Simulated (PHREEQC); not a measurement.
PHREEQC input (Pitzer model, pitzer.dat):

```
SOLUTION 1
  temp 25
  units mol/kgw
  pH 7 charge
  Cl 5.8
  Mg 2.9
  S(6) 0.66
  Na 1.32
END
```

Output (species under 1e-12 mol/kgw left out):

```
Initial solution 1.

-----------------------------Solution composition------------------------------

	Elements           Molality       Moles

	Cl                5.800e+00   5.800e+00
	Mg                2.900e+00   2.900e+00
	Na                1.320e+00   1.320e+00
	S(6)              6.600e-01   6.600e-01

----------------------------Description of solution----------------------------

                                       pH  =   4.700      Charge balance
                                       pe  =   4.000
    Specific Conductance (µS/cm,  25°C)  = 128371
                        Density (g/cm³)  =   1.24545
                               Volume (L)  =   1.09989
                        Activity of water  =   0.691
                 Ionic strength (mol/kgw)  =   1.068e+01
                       Mass of water (kg)  =   1.000e+00
                 Total alkalinity (eq/kg)  =   2.155e-14
                       Temperature (°C)  =  25.00
                  Electrical balance (eq)  =   2.881e-12
 Percent error, 100*(Cat-|An|)/(Cat+|An|)  =   0.00
                               Iterations  =  14
                         Gamma iterations  =   6
                      Osmotic coefficient  =   1.91898
                         Density of water  =   0.99704
                                  Total H  = 1.110124e+02
                                  Total O  = 5.814622e+01

----------------------------Distribution of species----------------------------

                                                    MacInnes  MacInnes
                                MacInnes       Log       Log       Log    mole V
   Species          Molality    Activity  Molality  Activity     Gamma  cm³/mol

   H+              1.117e-06   1.994e-05    -5.952    -4.700     1.252      0.00
   OH-             1.101e-08   3.508e-10    -7.958    -9.455    -1.497     10.59
   H2O             5.551e+01   6.913e-01     1.744    -0.160     0.000     18.07
Cl            5.800e+00
   Cl-             5.800e+00   4.310e+00     0.763     0.634    -0.129     20.66
Mg            2.900e+00
   Mg+2            2.900e+00   8.376e+01     0.462     1.923     1.461    -15.77
   MgOH+           3.731e-06   4.507e-06    -5.428    -5.346     0.082     (0)
Na            1.320e+00
   Na+             1.320e+00   5.105e+00     0.121     0.708     0.587      2.15
S(6)          6.600e-01
   SO4-2           6.600e-01   1.503e-03    -0.180    -2.823    -2.643     30.29
   HSO4-           2.624e-06   2.856e-06    -5.581    -5.544     0.037     42.41

------------------------------Saturation indices-------------------------------

  Phase               SI** log IAP   log K(298 K,   1 atm)

  Bischofite       -2.36      2.23    4.59  MgCl2:6H2O
  Brucite          -6.11    -16.99  -10.88  Mg(OH)2
  Epsomite         -0.17     -2.02   -1.85  MgSO4:7H2O
  H2O(g)           -1.66     -0.16    1.50  H2O
  Halite           -0.24      1.34    1.58  NaCl
  Hexahydrite      -0.29     -1.86   -1.57  MgSO4:6H2O
  Kieserite        -0.79     -1.06   -0.27  MgSO4:H2O
  Leonhardite      -0.65     -1.54   -0.89  MgSO4:4H2O
  MgCl2_2H2O      -11.69      2.87   14.56  MgCl2:2H2O
  MgCl2_4H2O       -4.43      2.55    6.98  MgCl2:4H2O
  Mirabilite       -1.77     -3.01   -1.24  Na2SO4:10H2O
  Pentahydrite     -0.42     -1.70   -1.28  MgSO4:5H2O
  Thenardite       -1.11     -1.41   -0.30  Na2SO4

**For a gas, SI = log10(fugacity). Fugacity = pressure * phi / 1 atm.
  For ideal gases, phi = 1.
```

This is a speciation only: nothing precipitates in the calculation. Rows of some solids may be left out of the saturation table. The pe isn't typed and stays at its default of 4, so the indices of metals, sulfur and redox gases mean little.
